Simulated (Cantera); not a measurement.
Source: NASA polynomial tables (part measured, part estimated), evaluated in Cantera. Values are per mole of reaction as written; species without (g) are pure solids or liquids, kept so even where they would boil at 1 bar.

**Question.** Between 1123 and 2023 K, where is each reaction favourable under standard conditions?
- SF6(g) + Mg(g) = MgS + 6 F(g)

**Answer.** 
- SF6(g) + Mg(g) = MgS + 6 F(g): ΔG° is 548 kJ at 1123 K and 5 kJ at 2023 K; it stays positive (K < 1). ΔH° is 1228 kJ and ΔS° 605 J/K at 2023 K.
